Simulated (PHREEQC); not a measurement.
**Metal-bearing waste water**

Solution (25 °C): 0.1 mol/kgw CdCl2, 0.00016 mol/kgw CuCl2, 0.00016 mol/kgw NaF and 0.0032 mol/kgw NaCl. Closed to the air; pH follows from the charge balance.

All values are PHREEQC results (ion-association model, phreeqc.dat), not measurements.

### Question
Give the saturation index SI = log(IAP/K) of Halite (NaCl), Cd(OH)2 (Cd(OH)2), before anything precipitates. Which could form?

### Answer
Halite -5.26; Cd(OH)2 -5.04. All of them are undersaturated. (pH 5.40.)
